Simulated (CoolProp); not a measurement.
A single-stage vapour-compression cycle with the fluid: evaporating at 300.15 K (dew point), condensing at 363.15 K (bubble point), superheat 8 K, subcooling 5 K, compressor efficiency 0.65, no pressure losses. The same conditions are run with several fluids, on thermodynamics alone (safety and materials aside).

Values from CoolProp's reference Helmholtz-energy equation of state of each fluid (R245fa: Akasaka 2015; isopentane: Lemmon 2006; n-butane: Bücker 2006; the fluoroketone C6F12O (FK-5-1-12): McLinden 2015; R1234ze(Z): Akasaka 2019; R113: Marx 1992).

Rank R245fa, isopentane, n-butane, the fluoroketone C6F12O (FK-5-1-12), R1234ze(Z), R113 by cooling COP, highest first.

R113 (2.42), R1234ze(Z) (2.32), isopentane (2.30), R245fa (2.25), n-butane (2.23), the fluoroketone C6F12O (FK-5-1-12) (1.61)

```tsv
fluid	pressure ratio	discharge temperature (K)	refrigerating effect (kJ/kg)	volumetric capacity (kJ/m³)
R245fa	6.29	375.5	116	1020
isopentane	5.88	367.5	215	621
n-butane	4.83	374.7	220	1390
the fluoroketone C6F12O (FK-5-1-12)	7.90	363.2	35.6	199
R1234ze(Z)	5.70	385.1	132	1200
R113	7.07	373.9	101	366
```

The compression ends wet for: the fluoroketone C6F12O (FK-5-1-12).
